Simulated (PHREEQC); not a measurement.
Predominance of As at 25 °C: total As 0.0007 mol/kgw, in an inert sodium salt; pH is set by adding NaOH or an inert acid, and the ionic strength runs from 0.10 to 0.25 mol/kgw over the map. No CO2 enters from the air. The second axis is pe, inside the stability field of water, with full redox equilibrium. The run lets Arsenolite, As_native precipitate or redissolve, and no other solid.  Each point names the form that holds most of the As.

Model: ion-association model, wateq4f.dat, run in PHREEQC.

Problem. Which form predominates at each of these points? (1) pH 5, pe 14 (Eh 0.83 V); (2) pH 9, pe 2 (Eh 0.12 V); (3) pH 2, pe 3.5 (Eh 0.21 V); (4) pH 4, pe 6.5 (Eh 0.38 V); (5) pH 1, pe 17 (Eh 1.01 V); (6) pH 1, pe 0.5 (Eh 0.03 V).

Solution. (1) H2AsO4-; (2) HAsO4-2; (3) H3AsO3 (aq); (4) H2AsO4-; (5) H3AsO4 (aq); (6) As_native (solid).

Phases and species missing from the database can't appear, and slow reactions may keep a real system off this map.
